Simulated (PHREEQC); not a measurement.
Solution (25 °C): 1.9 mmol/kgw NaH2PO4 and 1.1 mmol/kgw CdCl2. It is in equilibrium with CO2 at log p = -1 (atm). Otherwise closed; pH follows from the charge balance.

All values are PHREEQC results (ion-association model, wateq4f.dat), not measurements.

The ionic strength comes out as 0.00496 mol/kgw. What activity coefficients do H+, Na+, Cd+2, CdCl+, HPO4-2 get?

H+ 0.93, Na+ 0.93, Cd+2 0.74, CdCl+ 0.93, HPO4-2 0.74.

Precipitation was switched off in this run. H3PO4, which wateq4f.dat lacks, is added to it with the constant of phreeqc.dat. The database has no phosphate complexes of Cd.
